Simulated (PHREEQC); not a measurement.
Part of a PHREEQC output (ion-association model, phreeqc.dat) (species under 1e-09 mol/kgw left out):

```
Initial solution 1.

-----------------------------Solution composition------------------------------

	Elements           Molality       Moles

	B                 1.650e-05   1.650e-05
	F                 6.613e-01   6.613e-01
	N(-3)             2.200e-01   2.200e-01
	S(6)              7.000e-04   7.000e-04
	Si                1.100e-01   1.100e-01

----------------------------Description of solution----------------------------

                                       pH  =   2.783      Charge balance
                                       pe  =   4.000
    Specific Conductance (µS/cm,  25°C)  = 12902
                        Density (g/cm³)  =   1.00769
                               Volume (L)  =   1.01196
                        Activity of water  =   0.994
                 Ionic strength (mol/kgw)  =   3.317e-01
                       Mass of water (kg)  =   1.000e+00
                 Total alkalinity (eq/kg)  =  -4.427e-01
                       Temperature (°C)  =  25.00
                  Electrical balance (eq)  =   1.553e-10
 Percent error, 100*(Cat-|An|)/(Cat+|An|)  =   0.00
                               Iterations  =  17
                                  Total H  = 1.118998e+02
                                  Total O  = 5.551137e+01

----------------------------Distribution of species----------------------------

                                               Log       Log       Log    mole V
   Species          Molality    Activity  Molality  Activity     Gamma  cm³/mol

   H+              2.117e-03   1.648e-03    -2.674    -2.783    -0.109      0.00
   H2O             5.551e+01   9.943e-01     1.744    -0.002     0.000     18.07
B             1.650e-05
   BF4-            1.105e-05   8.086e-06    -4.957    -5.092    -0.136     (0)
   H3BO3           3.558e-06   3.840e-06    -5.449    -5.416     0.033     39.23
   BF3OH-          1.311e-06   9.595e-07    -5.882    -6.018    -0.136     (0)
   BF2(OH)2-       5.780e-07   4.230e-07    -6.238    -6.374    -0.136     (0)
   BF(OH)3-        2.608e-09   1.908e-09    -8.584    -8.719    -0.136     (0)
F             6.613e-01
   SiF6-2          1.094e-01   2.724e-02    -0.961    -1.565    -0.604     44.63
   HF              2.858e-03   3.085e-03    -2.544    -2.511     0.033     12.50
   F-              1.875e-03   1.248e-03    -2.727    -2.904    -0.177     -0.80
   HF2-            2.019e-05   1.477e-05    -4.695    -4.831    -0.136     22.57
   BF4-            1.105e-05   8.086e-06    -4.957    -5.092    -0.136     (0)
   BF3OH-          1.311e-06   9.595e-07    -5.882    -6.018    -0.136     (0)
   BF2(OH)2-       5.780e-07   4.230e-07    -6.238    -6.374    -0.136     (0)
   BF(OH)3-        2.608e-09   1.908e-09    -8.584    -8.719    -0.136     (0)
N(-3)         2.200e-01
   NH4+            2.197e-01   1.388e-01    -0.658    -0.857    -0.199     18.32
   NH4SO4-         2.515e-04   1.840e-04    -3.600    -3.735    -0.136     38.92
   NH3             4.448e-08   4.801e-08    -7.352    -7.319     0.033     24.42
S(6)          7.000e-04
   SO4-2           4.260e-04   1.029e-04    -3.371    -3.988    -0.617     16.57
   NH4SO4-         2.515e-04   1.840e-04    -3.600    -3.735    -0.136     38.92
   HSO4-           2.253e-05   1.648e-05    -4.647    -4.783    -0.136     40.76
Si            1.100e-01
   SiF6-2          1.094e-01   2.724e-02    -0.961    -1.565    -0.604     44.63
   H4SiO4          5.844e-04   6.308e-04    -3.233    -3.200     0.033     52.08

------------------------------Saturation indices-------------------------------

  Phase               SI** log IAP   log K(298 K,   1 atm)

  Chalcedony        0.36     -3.20   -3.55  SiO2
  H2(g)           -13.61    -16.72   -3.10  H2
  H2O(g)           -1.51     -0.00    1.50  H2O
  NH3(g)           -9.11     -7.32    1.80  NH3
  O2(g)           -56.06    -58.95   -2.89  O2
  Quartz            0.79     -3.20   -3.98  SiO2
  SiO2(a)          -0.48     -3.20   -2.71  SiO2

**For a gas, SI = log10(fugacity). Fugacity = pressure * phi / 1 atm.
  For ideal gases, phi = 1.
```

**Question.** What share of the S does its main species hold, and what mean charge does dissolved S carry?

**Answer.** SO4-2 holds 61 % of the S; over all its species the charge per S is -1.61.

Precipitation was switched off in this run. The solution is supersaturated, for example in Quartz (slow to form), Chalcedony (slow to form), so a real one may precipitate; this is no full list. Species that the database lacks are ignored. SiF6-2 is the database's only silicon fluoride. Real BF4- forms and hydrolyses slowly; the run takes it at equilibrium. Rows of some solids may be left out of the saturation table. The pe isn't typed and stays at its default of 4, so the indices of metals, sulfur and redox gases mean little. The printed conductance leaves out ions that have no diffusion coefficient in the database.
